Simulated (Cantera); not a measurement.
Input: 1 mol SiCl₄, 0.016 mol C₃H₈, 210 mol H₂.

Equilibrium computed with Cantera from the NASA thermochemical tables; the gas is ideal and each condensed phase is pure. Candidate condensed phases: C, C₆H₆, C₇H₈, C₈H₁₈, Si, SiC; 109 gas species. Mutual solubility and eutectic melting of coexisting phases are not modelled. The tables' values for SiCl₃ are old estimates. Equilibrium is a limit: real reactors are often held back by kinetics, nucleation or transport.

### Question
What condenses at these points (T in K, P in Pa): (2250, 37000); (2000, 270); (1950, 720); (2300, 14000); (1950, 14000); (2150, 37000); (2150, 270)?

### Answer
```
T (K)  P in Pa  condensed phases  Si condensed (%)
-----  -------  ----------------  ----------------
2250     37000                Si              27.7
2000       270               SiC               0.5
1950       720               SiC               3.2
2300     14000          gas only               0.0
1950     14000          Si + SiC              76.2
2150     37000          Si + SiC              61.2
2150       270          gas only               0.0
```
